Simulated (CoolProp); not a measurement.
A single-stage vapour-compression cycle with the fluid: evaporating at 263.15 K (dew point), condensing at 320.15 K (bubble point), superheat 10 K, subcooling 8 K, compressor efficiency 0.8, no pressure losses. The same conditions are run with several fluids, on thermodynamics alone (safety and materials aside).

Computed with CoolProp (reference Helmholtz-energy equation of state of each fluid (R143a: Lemmon and Jacobsen 2000; R1123: Akasaka 2020; R1234yf: Lemmon 2022; R1132(E): Akasaka 2024; R134a: Tillner-Roth 1994; R245fa: Akasaka 2015)).

```tsv
fluid	cooling COP	pressure ratio	discharge temperature (K)	refrigerating effect (kJ/kg)	volumetric capacity (kJ/m³)
R143a	2.70	4.81	345.0	130	2420
R1123	2.49	4.42	351.4	114	?
R1234yf	?	5.46	332.5	112	?
R1132(E)	?	4.77	362.2	?	3400
R134a	2.95	6.09	345.4	146	1400
R245fa	?	9.49	336.0	154	307
```

Problem. Fill in the missing entries.

Solution. 
- R1123, volumetric capacity (kJ/m³): 3800
- R1234yf, cooling COP: 2.82
- R1234yf, volumetric capacity (kJ/m³): 1340
- R1132(E), cooling COP: 2.75
- R1132(E), refrigerating effect (kJ/kg): 184
- R245fa, cooling COP: 3.10
